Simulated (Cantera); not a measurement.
A Cantera script and what it prints.

```python
import numpy as np
import cantera as ct

gas_names = """
    O2 F2
""".split()
cond_names = """
    Mg(L) MgF2(L) MgO(s)
""".split()


# ... load() reads the species with a 1 bar reference pressure and builds the phases ...
species = {s.name: s for s in load("nasa_gas.yaml", gas_names) + load("nasa_condensed.yaml", cond_names)}
T = 1650
g = {n: (s.thermo.h(T) - T * s.thermo.s(T)) / (ct.gas_constant * T * np.log(10)) for n, s in species.items()}
valid = cond_names  # the entries whose range holds T


def stable(la, lb):
    # potentials (over RT ln 10) of the two non-metals from log10 p(O2) and log10 p(F2) in bar
    mu = {}
    mu["O"] = (g["O2"] + la) / 2
    mu["F"] = (g["F2"] + lb) / 2
    cost = {}
    for n in valid:
        c = species[n].composition
        cost[n] = (g[n] - sum(c.get(e, 0) * m for e, m in mu.items())) / c["Mg"]
    return min(cost, key=cost.get)


results = []
for lb in [0, -1.8, -3.6, -5.5, -7.3, -9.1, -10.9, -12.7, -14.5, -16.4, -18.2, -20]:
    row = [stable(la, lb) for la in [-19, -18, -17, -16, -15, -14, -13, -12, -11, -10, -9, -8, -7, -6, -5, -4, -3, -2, -1, 0]]
    results.append(row)
    print(f"{lb:6.1f}  " + " ".join(f"{valid.index(n):x}" for n in row))
print("key: " + ", ".join(f"{i:x} {n}" for i, n in enumerate(valid)))
```

Output:

```
   0.0  1 1 1 1 1 1 1 1 1 1 1 1 1 1 1 1 1 1 1 1
  -1.8  1 1 1 1 1 1 1 1 1 1 1 1 1 1 1 1 1 1 1 1
  -3.6  1 1 1 1 1 1 1 1 1 1 1 1 1 1 1 1 1 1 1 1
  -5.5  1 1 1 1 1 1 1 1 1 1 1 1 1 1 1 1 1 1 1 1
  -7.3  1 1 1 1 1 1 1 1 1 1 1 1 1 1 1 1 1 1 1 1
  -9.1  1 1 1 1 1 1 1 1 1 1 1 1 1 1 1 1 1 1 1 1
 -10.9  1 1 1 1 1 1 1 1 1 1 1 1 1 1 1 1 1 1 1 1
 -12.7  1 1 1 1 1 1 1 1 1 1 1 1 1 1 1 1 1 1 1 1
 -14.5  1 1 1 1 1 1 1 1 1 1 1 1 1 1 1 1 1 2 2 2
 -16.4  1 1 1 1 1 1 1 1 1 1 1 1 1 1 2 2 2 2 2 2
 -18.2  1 1 1 1 1 1 1 1 1 1 2 2 2 2 2 2 2 2 2 2
 -20.0  1 1 1 1 1 1 2 2 2 2 2 2 2 2 2 2 2 2 2 2
key: 0 Mg(L), 1 MgF2(L), 2 MgO(s)
```

Cantera with NASA thermochemical tables; ideal gases at 1 bar, condensed phases pure. Not in the tables: oxide halides.
